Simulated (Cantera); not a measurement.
Feed: 1 mol SiHCl3, 0.15 mol C2H4, 240 mol H2, a varied amount of C2H2, at 1.00 bar.

Equilibrium computed with Cantera from the NASA thermochemical tables; the gas is ideal and each condensed phase is pure. Candidate condensed phases: C, C6H6, C7H8, C8H18, Si, SiC; 109 gas species. Mutual solubility and eutectic melting of coexisting phases are not modelled. The tables' values for SiCl3 are old estimates. Kinetics and transport are ignored.

Stable condensed phases, one row left out:

```
T in °C \ n(C2H2) in mol
         0.034 0.043 0.055  0.07 0.089  0.11  0.14  0.18  0.23   0.3  0.38  0.48
   2227      A     A     A     A     A     A     A     A     A     A     A     A
   2077      B     B     B     B     B     B     B     B     B     B     B     B
   1927      C     C     C     C     C     C     C     C     B     B     B     B
   1777      C     C     C     C     C     C     C     C     C     B     B     B
   1627      C     C     C     C     C     C     C     C     C     B     B     B
   1477      C     C     C     C     C     C     C     C     C     B     B     B
   1327      C     C     C     C     C     C     C     C     C     B     B     B
   1177      C     C     C     C     C     C     C     C     C     B     B     B
    877      C     C     C     C     C     C     C     C     B     B     B     B
    727      B     B     B     B     B     B     B     B     B     B     B     B
```

A: gas only; B: SiC; C: Si + SiC.

**Question.** Give the row for 1027 °C.

**Answer.** 0.034: Si + SiC; 0.043: Si + SiC; 0.055: Si + SiC; 0.07: Si + SiC; 0.089: Si + SiC; 0.11: Si + SiC; 0.14: Si + SiC; 0.18: Si + SiC; 0.23: Si + SiC; 0.3: SiC; 0.38: SiC; 0.48: SiC.
